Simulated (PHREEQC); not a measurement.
0.81 mol of Quartz (SiO2) reacts with 1 kg of water holding 0.00037 mol NaCl at 25 °C by the database's rate law, with 4 m² per mol, salt factor 1.6. Oxygen alone is held at its pressure in air (log pO2 = -0.68). No CO2 enters from the air. Only these solids could form: Halite.

Base run: PHREEQC, ion-association model, phreeqc.dat. Each further column changes one thing. The table gives dissolved Si (mol/kgw).

| time (s) | base | surface area ten times larger | temperature from 25 to 40 °C |
|---|---|---|---|
| 20000 | 2.11e-9 | 2.11e-8 | 1.20e-8 |
| 31700 | 3.34e-9 | 3.34e-8 | 1.90e-8 |
| 50200 | 5.29e-9 | ___ | 3.01e-8 |
| 126000 | 1.33e-8 | 1.33e-7 | 7.55e-8 |
| 200000 | 2.11e-8 | 2.10e-7 | 1.20e-7 |
| 317000 | 3.34e-8 | 3.33e-7 | 1.90e-7 |
| 796000 | 8.38e-8 | 8.35e-7 | 4.76e-7 |
| 1260000 | 1.33e-7 | 1.32e-6 | 7.53e-7 |
| 2000000 | 2.10e-7 | 2.08e-6 | 1.19e-6 |
| 3170000 | 3.33e-7 | ___ | 1.89e-6 |
| 5020000 | 5.27e-7 | 5.15e-6 | 2.98e-6 |
| 1.26e7 | 1.32e-6 | 1.25e-5 | 7.38e-6 |
| 2.00e7 | 2.08e-6 | ___ | 1.16e-5 |

Q: Fill in the missing entries.

A: 
- 50200, surface area ten times larger: 5.29e-8
- 3170000, surface area ten times larger: 3.28e-6
- 2.00e7, surface area ten times larger: 1.91e-5

 At this temperature some constants are extrapolated from 25 °C, and those without enthalpy data are left unchanged.
